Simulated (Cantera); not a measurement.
**Adiabatic ignition**

An adiabatic, constant-volume homogeneous reactor starts with 7.41 % C2H4, 9.63 % O2, 83.0 % N2, at 1273 K and 15000 Torr.

Cantera simulation using GRI-Mech 3.0 (53 species, 325 reactions); the numbers are that mechanism's predictions, not measurements. GRI-Mech 3.0 was tuned for natural gas; its chemistry of ethylene as a main component is partial and can be far from experiment. The pressure lies above the range GRI-Mech 3.0 was tuned for (to about 10 atm).

| t (s) | T (K) | P (bar) | x C2H4 | x O2 | x CO2 | x HCO | x HCN | x NO |
|---|---|---|---|---|---|---|---|---|
| 6.00e-6 | 1273 | 20.0 | 0.0741 | 0.0963 | <1e-12 | <1e-12 | <1e-12 | <1e-12 |
| 2.35e-5 | 1273 | 20.0 | 0.0741 | 0.0963 | <1e-12 | <1e-12 | <1e-12 | <1e-12 |
| 9.17e-5 | 1273 | 20.0 | 0.0741 | 0.0963 | 6.32e-12 | 8.44e-12 | <1e-12 | <1e-12 |
| 0.000358 | 2318 | 40.3 | 3.92e-5 | 3.25e-8 | 0.0112 | 4.22e-7 | 9.00e-5 | 1.50e-5 |
| 0.00140 | 2306 | 40.8 | 9.76e-7 | 1.25e-8 | 0.00734 | 4.81e-7 | 9.51e-5 | 2.39e-5 |
| 0.00548 | 2305 | 40.8 | 1.29e-12 | 1.20e-8 | 0.00722 | 4.84e-7 | 4.15e-5 | 1.57e-5 |
| 0.0214 | 2305 | 40.8 | 1.02e-12 | 1.20e-8 | 0.00721 | 4.84e-7 | 1.52e-5 | 6.12e-6 |
| 0.0837 | 2305 | 40.8 | <1e-12 | 1.20e-8 | 0.00721 | 4.84e-7 | 9.03e-6 | 3.72e-6 |
| 0.327 | 2305 | 40.8 | <1e-12 | 1.20e-8 | 0.00721 | 4.84e-7 | 8.91e-6 | 3.67e-6 |
| 1.28 | 2305 | 40.8 | <1e-12 | 1.20e-8 | 0.00721 | 4.84e-7 | 8.91e-6 | 3.67e-6 |
| 5.00 | 2305 | 40.8 | <1e-12 | 1.20e-8 | 0.00721 | 4.84e-7 | 8.91e-6 | 3.67e-6 |
x: mole fraction; the columns are a selection and need not sum to one.

```json
{
  "time_of_steepest_temperature_rise": "0.229 ms",
  "temperature at 5.00 s": "2305 K",
  "equilibrium_temperature": "2305 K",
  "x(C2H4) at 5.00 s": "<1e-12 (gas-phase equilibrium 1.09e-12)",
  "x(O2) at 5.00 s": "1.20e-8 (gas-phase equilibrium 1.20e-8)",
  "x(CO2) at 5.00 s": "0.00721 (gas-phase equilibrium 0.00721)"
}
```
